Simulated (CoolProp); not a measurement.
A single-stage vapour-compression cycle with R1123: evaporating at 217.15 K (dew point), condensing at 248.15 K (bubble point), superheat 0 K, subcooling 8 K, compressor efficiency 0.85, no pressure losses. Each further row changes one setting.

Model: reference Helmholtz-energy equation of state, Akasaka 2020, in CoolProp.

```csv
case,cooling COP,pressure ratio,discharge temperature (K),refrigerating effect (kJ/kg),volumetric capacity (kJ/m³)
as stated,[?],3.66,269.7,191,1200
evaporating temperature 222.15 K,6.85,2.89,[?],194,1520
condensing temperature 243.15 K,[?],3.04,[?],198,1240
subcooling 13 K,5.69,3.66,269.7,198,1240
superheat 10 K,[?],3.66,[?],199,[?]
compressor efficiency 0.75,4.85,3.66,[?],191,1200
```

Problem. Fill in the missing entries.

Solution. 
- as stated, cooling COP: 5.50
- evaporating temperature 222.15 K, discharge temperature (K): 265.4
- condensing temperature 243.15 K, cooling COP: 6.70
- condensing temperature 243.15 K, discharge temperature (K): 262.0
- superheat 10 K, cooling COP: 5.43
- superheat 10 K, discharge temperature (K): 280.2
- superheat 10 K, volumetric capacity (kJ/m³): 1180
- compressor efficiency 0.75, discharge temperature (K): 275.0
